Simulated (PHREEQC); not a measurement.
Hard or scaling water: an equilibrium model

Consider water at 25 °C with 0.0027 mol/kgw SrCl2, 0.0041 mol/kgw CO2 and 0.0033 mol/kgw MgSO4. Closed to the air; pH follows from the charge balance.

Equilibrium calculation in PHREEQC: Pitzer model, pitzer.dat.

Each row changes one thing in this solution. No solid was allowed to form.

```json
[
 {"case": "as made", "pH": "4.39", "HSO4- (mol/kgw)": "6.93e-6"},
 {"case": "SrCl2 left out", "pH": "4.40", "HSO4- (mol/kgw)": "(withheld)"},
 {"case": "diluted 2-fold with water", "pH": "4.54", "HSO4- (mol/kgw)": "2.95e-6"},
 {"case": "MgSO4 replaced by CaSO4 at the same molality", "pH": "4.39", "HSO4- (mol/kgw)": "6.53e-6"},
 {"case": "temperature from 25 to 30 °C", "pH": "(withheld)", "HSO4- (mol/kgw)": "8.04e-6"},
 {"case": "CO2 left out", "pH": "6.97", "HSO4- (mol/kgw)": "1.84e-8"},
 {"case": "temperature from 25 to 60 °C", "pH": "4.40", "HSO4- (mol/kgw)": "(withheld)"},
 {"case": "MgSO4 from 0.0033 to 0.00033 mol/kgw", "pH": "(withheld)", "HSO4- (mol/kgw)": "(withheld)"}
]
```

**Question.** Complete the blanks.

**Answer.** 
- SrCl2 left out, HSO4- (mol/kgw): 8.02e-6
- temperature from 25 to 30 °C, pH: 4.38
- temperature from 25 to 60 °C, HSO4- (mol/kgw): 1.75e-5
- MgSO4 from 0.0033 to 0.00033 mol/kgw, pH: 4.37
- MgSO4 from 0.0033 to 0.00033 mol/kgw, HSO4- (mol/kgw): 8.43e-7

Some of these states are supersaturated (in Celestite, for instance). Away from 25 °C the constants follow the database's enthalpies or fits; those with neither stay at their 25 °C values.
